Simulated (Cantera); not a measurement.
Standard-state values (1 bar) from the NASA 1993 polynomials, evaluated with Cantera. Values are per mole of reaction as written; species without (g) are pure solids or liquids, kept so even where they would boil at 1 bar.

### Question
Between 300 and 2700 K, where is each reaction favourable under standard conditions?
- 3 N₂O(g) + 6 B → 6 BN + O₃(g)

### Answer
- 3 N₂O(g) + 6 B → 6 BN + O₃(g): ΔG° is -1498 kJ at 300 K and -547 kJ at 2700 K; it stays negative (K > 1). ΔH° is -1907 kJ and ΔS° -504 J/K at 2700 K.
